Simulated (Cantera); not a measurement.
Input: 1 mol CO, 0.31 mol NH₃, 1 mol H₂, held at 3.70 mbar.

Method: chemical equilibrium by Gibbs-energy minimisation in Cantera with the NASA 1993 tables (ideal gas, pure condensed phases). Candidate condensed phases: C, C₆H₆, C₇H₈, C₈H₁₈, H₂O; 136 gas species. Rates play no part.

x: gas mole fraction; nothing condenses.

```json
[
 {"T (°C)": "1402", "x H": "0.00143", "x H₂": "0.558", "x CO": "0.381", "x N₂": "0.0591", "x N": "1.34e-11", "x HCN": "1.72e-5", "x H₂O": "1.47e-5"},
 {"T (°C)": "1602", "x H": "(withheld)", "x H₂": "0.553", "x CO": "0.380", "x N₂": "0.0589", "x N": "(withheld)", "x HCN": "1.65e-5", "x H₂O": "1.48e-5"},
 {"T (°C)": "1802", "x H": "(withheld)", "x H₂": "0.534", "x CO": "0.376", "x N₂": "0.0582", "x N": "(withheld)", "x HCN": "1.56e-5", "x H₂O": "1.45e-5"},
 {"T (°C)": "2002", "x H": "0.0970", "x H₂": "0.483", "x CO": "0.363", "x N₂": "0.0563", "x N": "1.16e-7", "x HCN": "1.40e-5", "x H₂O": "1.31e-5"},
 {"T (°C)": "2202", "x H": "0.228", "x H₂": "0.381", "x CO": "0.338", "x N₂": "0.0524", "x N": "8.71e-7", "x HCN": "1.15e-5", "x H₂O": "1.01e-5"},
 {"T (°C)": "2402", "x H": "0.413", "x H₂": "0.237", "x CO": "0.303", "x N₂": "0.0469", "x N": "4.74e-6", "x HCN": "8.88e-6", "x H₂O": "5.46e-6"},
 {"T (°C)": "2602", "x H": "0.576", "x H₂": "0.110", "x CO": "0.272", "x N₂": "0.0421", "x N": "2.03e-5", "x HCN": "7.28e-6", "x H₂O": "1.80e-6"}
]
```

Some entries are withheld; supply them.


- 1602, x H: 0.00801
- 1602, x N: 5.26e-10
- 1802, x H: 0.0320
- 1802, x N: 1.02e-8
